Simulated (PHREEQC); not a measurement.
PHREEQC input (ion-association model, wateq4f.dat):

```
SOLUTION 1
  temp 25
  units mol/kgw
  pH 7 charge
  B 0.064
  S(6) 0.00018
  Na 0.00071
  Cl 0.00035
  C(4) 1 CO2(g) 0
END
```

Output (species under 1e-10 mol/kgw left out):

```
Initial solution 1.

-----------------------------Solution composition------------------------------

	Elements           Molality       Moles

	B                 6.400e-02   6.400e-02
	C(4)              3.417e-02   3.417e-02  Equilibrium with CO2(g)
	Cl                3.500e-04   3.500e-04
	Na                7.100e-04   7.100e-04
	S(6)              1.800e-04   1.800e-04

----------------------------Description of solution----------------------------

                                       pH  =   3.913      Charge balance
                                       pe  =   4.000
                        Activity of water  =   0.998
                 Ionic strength (mol/kgw)  =   1.013e-03
                       Mass of water (kg)  =   1.000e+00
                 Total alkalinity (eq/kg)  =  -2.008e-16
                       Total CO2 (mol/kg)  =   3.417e-02
                       Temperature (°C)  =  25.00
                  Electrical balance (eq)  =   1.857e-16
 Percent error, 100*(Cat-|An|)/(Cat+|An|)  =   0.00
                               Iterations  =  12
                                  Total H  = 1.112047e+02
                                  Total O  = 5.576740e+01

----------------------------Distribution of species----------------------------

                                               Log       Log       Log    mole V
   Species          Molality    Activity  Molality  Activity     Gamma  cm³/mol

   H+              1.265e-04   1.223e-04    -3.898    -3.913    -0.015      0.00
   H2O             5.551e+01   9.983e-01     1.744    -0.001     0.000     18.07
B             6.400e-02
   H3BO3           6.400e-02   6.401e-02    -1.194    -1.194     0.000     (0)
   H2BO3-          3.124e-07   3.012e-07    -6.505    -6.521    -0.016     (0)
C(4)          3.417e-02
   CO2             3.404e-02   3.405e-02    -1.468    -1.468     0.000     (0)
   HCO3-           1.281e-04   1.236e-04    -3.893    -3.908    -0.015     (0)
   NaHCO3          4.757e-08   4.759e-08    -7.323    -7.323     0.000     (0)
Cl            3.500e-04
   Cl-             3.500e-04   3.376e-04    -3.456    -3.472    -0.016     (0)
Na            7.100e-04
   Na+             7.094e-04   6.845e-04    -3.149    -3.165    -0.016     (0)
   NaSO4-          5.474e-07   5.284e-07    -6.262    -6.277    -0.015     (0)
   NaHCO3          4.757e-08   4.759e-08    -7.323    -7.323     0.000     (0)
S(6)          1.800e-04
   SO4-2           1.776e-04   1.540e-04    -3.751    -3.812    -0.062     (0)
   HSO4-           1.898e-06   1.831e-06    -5.722    -5.737    -0.016     (0)
   NaSO4-          5.474e-07   5.284e-07    -6.262    -6.277    -0.015     (0)

------------------------------Saturation indices-------------------------------

  Phase               SI** log IAP   log K(298 K,   1 atm)

  CO2(g)            0.00     -1.47   -1.47  CO2
  H2(g)           -15.83    -18.98   -3.15  H2
  H2O(g)           -1.51     -0.00    1.51  H2O
  Halite           -8.22     -6.64    1.58  NaCl
  Mirabilite       -9.04    -10.15   -1.11  Na2SO4:10H2O
  Nahcolite        -6.52     -7.07   -0.55  NaHCO3
  Natron          -15.35    -16.66   -1.31  Na2CO3:10H2O
  O2(g)           -51.54    -54.43   -2.89  O2
  Thenardite       -9.96    -10.14   -0.18  Na2SO4
  Thermonatrite   -16.78    -16.65    0.12  Na2CO3:H2O
  Trona           -22.93    -23.73   -0.80  NaHCO3:Na2CO3:2H2O

**For a gas, SI = log10(fugacity). Fugacity = pressure * phi / 1 atm.
  For ideal gases, phi = 1.
```

No solid was allowed to form. Rows of some solids may be left out of the saturation table. The pe isn't typed and stays at its default of 4, so the indices of metals, sulfur and redox gases mean little.
